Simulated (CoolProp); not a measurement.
A single-stage vapour-compression cycle with CF3OCH3 (HFE-143m): evaporating at 275.15 K (dew point), condensing at 332.15 K (bubble point), superheat 8 K, subcooling 2 K, compressor efficiency 0.6, no pressure losses. Each further row changes one setting.

Values from CoolProp's reference Helmholtz-energy equation of state, Akasaka 2012.

| case | cooling COP | pressure ratio | discharge temperature (K) | refrigerating effect (kJ/kg) | volumetric capacity (kJ/m³) |
|---|---|---|---|---|---|
| as stated | 2.07 | 5.07 | 359.1 | 122 | 1560 |
| evaporating temperature 280.15 K | 2.38 | 4.27 | 356.8 | 125 | 1890 |
| condensing temperature 327.15 K | 2.37 | 4.50 | 353.3 | 130 | 1660 |
| subcooling 7 K | 2.20 | 5.07 | 359.1 | 130 | 1660 |
| superheat 18 K | 2.12 | 5.07 | 369.9 | 132 | 1610 |
| compressor efficiency 0.5 | 1.72 | 5.07 | 368.8 | 122 | 1560 |
